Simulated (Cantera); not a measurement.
A freely propagating, adiabatic, planar premixed flame of C₂H₄ : O₂ : N₂ = 1 : 3.12 : 11.8 (molar parts), unburnt at 723 K and 7050 Torr; mixture-averaged transport, grid criteria slope 0.08 and curve 0.16, no radiation.

Detailed kinetics in Cantera: GRI-Mech 3.0 (53 species, 325 reactions). GRI-Mech 3.0 was tuned for natural gas; its chemistry of ethylene as a main component is partial and can be far from experiment. Burning velocities carry a grid error of a few per cent, more on coarse grids.

Problem. What does this change do: inlet temperature 723 to 400 K?

Solution. 
```
quantity                     before      after
------------------------  ---------  ---------
laminar burning velocity   237 cm/s  73.7 cm/s
thermal thickness         0.0307 mm  0.0379 mm
peak x(CH₂)                 8.07e-5    4.40e-5
peak x(C₂H₂)                0.00185    0.00124
peak x(CH₃)                0.000865   0.000580
```

Problem. What does this change do: N2 11.8 to 15 parts?

Solution. 
```tsv
quantity	before	after
laminar burning velocity	237 cm/s	162 cm/s
thermal thickness	0.0307 mm	0.0402 mm
peak x(CH₂)	8.07e-5	4.57e-5
peak x(C₂H₂)	0.00185	0.00123
peak x(CH₃)	0.000865	0.000582
```
